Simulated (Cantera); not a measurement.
A perfectly stirred reactor is fed with 1.56 % C₂H₆, 8.95 % O₂, 89.5 % N₂, equivalence ratio 0.61, at 11.0 bar; it is adiabatic with a 525 K inlet, and is followed from long to short residence time, starting on the burning branch (τ in s: 0.26, 0.11, 0.044, 0.018, 0.0073, 0.003, 0.0012, 0.0005, 0.0002, 8.3e-05).

Model: GRI-Mech 3.0 (53 species, 325 reactions), integrated in Cantera.

Task: Predict: blow-out, bracketed by the residence times tried; x(C₂H₆) at τ = 0.260 s; x(O₂) at τ = 0.260 s; x(CO₂) at τ = 0.260 s; x(CH₃) at τ = 0.260 s; x(H₂O₂) at τ = 0.260 s; x(C₂H₆) at τ = 3.00 ms; x(O₂) at τ = 3.00 ms.

Result: 
| Quantity | Value |
|---|---|
| blow-out, bracketed by the residence times tried | burning at 0.110 s, out at 44.0 ms |
| x(C₂H₆) at τ = 0.260 s | 5.41e-5 |
| x(O₂) at τ = 0.260 s | 0.0367 |
| x(CO₂) at τ = 0.260 s | 0.0279 |
| x(CH₃) at τ = 0.260 s | 2.13e-7 |
| x(H₂O₂) at τ = 0.260 s | 3.08e-6 |
| x(C₂H₆) at τ = 3.00 ms | 0.0156 |
| x(O₂) at τ = 3.00 ms | 0.0895 |
